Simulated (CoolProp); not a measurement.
A single-stage vapour-compression cycle with the fluid: evaporating at 309.15 K (dew point), condensing at 368.15 K (bubble point), superheat 0 K, subcooling 5 K, compressor efficiency 0.6, no pressure losses. The same conditions are run with several fluids, on thermodynamics alone (safety and materials aside).

The numbers come from the reference Helmholtz-energy equation of state of each fluid (isopentane: Lemmon 2006; R114: Platzer 1990; R124: de Vries 1995; ethanol: Schroeder 2014; R142b: Lemmon 2006; acetone: Lemmon 2006) in CoolProp. The equations of Platzer and Polt are older, rougher fits.

| fluid | cooling COP | pressure ratio | discharge temperature (K) | refrigerating effect (kJ/kg) | volumetric capacity (kJ/m³) |
|---|---|---|---|---|---|
| isopentane | 2.32 | 4.86 | 368.1 | 202 | 798 |
| R114 | 2.10 | 4.26 | 368.2 | [?] | 1450 |
| R124 | 1.99 | 4.06 | 377.3 | 71.8 | [?] |
| ethanol | 2.77 | 13.0 | 469.9 | 758 | 199 |
| R142b | 2.24 | 4.02 | 384.3 | 116 | 2400 |
| acetone | [?] | 6.75 | 414.2 | 401 | 454 |

Task: Some entries are withheld; supply them.

Result: 
- R114, refrigerating effect (kJ/kg): 65.9
- R124, volumetric capacity (kJ/m³): 2340
- acetone, cooling COP: 2.71

The compression ends wet for: isopentane; R114.
